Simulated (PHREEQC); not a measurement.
PHREEQC input (ion-association model, wateq4f.dat):

```
SOLUTION_MASTER_SPECIES
  Tma  Tma+  0  Tma  74.145  # tetramethylammonium, taken as a free cation
SOLUTION_SPECIES
  Tma+ = Tma+
    -log_k 0
    -gamma 4.0 0
SOLUTION 1
  temp 20
  units mmol/kgw
  pH 7 charge
  Tma 0.38
  C(4) 1.4
  Na 2.8
END
```

Output (species under 1e-10 mol/kgw left out):

```
Initial solution 1.

-----------------------------Solution composition------------------------------

	Elements           Molality       Moles

	C(4)              1.400e-03   1.400e-03
	Na                2.800e-03   2.800e-03
	Tma               3.800e-04   3.800e-04

----------------------------Description of solution----------------------------

                                       pH  =  10.937      Charge balance
                                       pe  =   4.000
                        Activity of water  =   1.000
                 Ionic strength (mol/kgw)  =   4.262e-03
                       Mass of water (kg)  =   1.000e+00
                 Total alkalinity (eq/kg)  =   3.180e-03
                       Total CO2 (mol/kg)  =   1.400e-03
                       Temperature (°C)  =  20.00
                  Electrical balance (eq)  =  -6.938e-16
 Percent error, 100*(Cat-|An|)/(Cat+|An|)  =  -0.00
                               Iterations  =   8
                                  Total H  = 1.110133e+02
                                  Total O  = 5.551105e+01

----------------------------Distribution of species----------------------------

                                               Log       Log       Log    mole V
   Species          Molality    Activity  Molality  Activity     Gamma  cm³/mol

   OH-             6.301e-04   5.871e-04    -3.201    -3.231    -0.031     (0)
   H2O             5.551e+01   9.999e-01     1.744    -0.000     0.000     18.05
C(4)          1.400e-03
   CO3-2           1.116e-03   8.498e-04    -2.952    -3.071    -0.118     (0)
   HCO3-           2.498e-04   2.333e-04    -3.602    -3.632    -0.030     (0)
   NaCO3-          3.382e-05   3.160e-05    -4.471    -4.500    -0.030     (0)
   NaHCO3          3.383e-07   3.386e-07    -6.471    -6.470     0.000     (0)
   CO2             6.494e-09   6.500e-09    -8.188    -8.187     0.000     (0)
Na            2.800e-03
   Na+             2.766e-03   2.581e-03    -2.558    -2.588    -0.030     (0)
   NaCO3-          3.382e-05   3.160e-05    -4.471    -4.500    -0.030     (0)
   NaHCO3          3.383e-07   3.386e-07    -6.471    -6.470     0.000     (0)
Tma           3.800e-04
   Tma+            3.800e-04   3.543e-04    -3.420    -3.451    -0.030     (0)

------------------------------Saturation indices-------------------------------

  Phase               SI** log IAP   log K(293 K,   1 atm)

  CO2(g)           -6.78     -8.19   -1.41  CO2
  H2(g)           -29.87    -33.00   -3.13  H2
  H2O(g)           -1.64     -0.00    1.64  H2O
  Nahcolite        -5.63     -6.22   -0.59  NaHCO3
  Natron           -6.74     -8.25   -1.51  Na2CO3:10H2O
  O2(g)           -25.16    -28.02   -2.85  O2
  Thermonatrite    -8.41     -8.25    0.16  Na2CO3:H2O
  Trona           -13.90    -14.47   -0.57  NaHCO3:Na2CO3:2H2O

**For a gas, SI = log10(fugacity). Fugacity = pressure * phi / 1 atm.
  For ideal gases, phi = 1.
```

This is a speciation only: nothing precipitates in the calculation. Species that the database lacks are ignored. (CH3)4N+ isn't in the database: it is added as a free cation with an ion size of 4 Å. Rows of some solids may be left out of the saturation table. The pe isn't typed and stays at its default of 4, so the indices of metals, sulfur and redox gases mean little.
